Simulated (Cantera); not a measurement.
Input: 1 mol CH₂F₂, 1.3 mol HCl, 0.55 mol H₂, at 45.8 Torr.

Equilibrium computed with Cantera from the NASA thermochemical tables; the gas is ideal and each condensed phase is pure. Candidate condensed phases: C, C₆H₆, C₇H₈, C₈H₁₈; 118 gas species. Rates play no part. All values below are at 1975 K.

Base state: HF 0.518, HCl 0.333, H₂ 0.143, Cl 0.00364, H 0.00210, C₂H₂ (acetylene) 9.29e-5 (mole fractions); condensed: C(graphite).

Problem. What changes in the equilibrium state with this change: CH₂F₂ replaced by CHF₃?

Solution. 
| species | before | after |
|---|---|---|
| HF | 0.518 | 0.700 |
| Cl | 0.00364 | 0.198 |
| HCl | 0.333 | 0.0955 |
| H₂ | 0.143 | 3.99e-6 |
| CF₄ | <1e-9 | 9.87e-5 |
| CF₂ | 5.54e-9 | 0.000364 |
| C(graphite), mol | 0.999 | 0.998 |
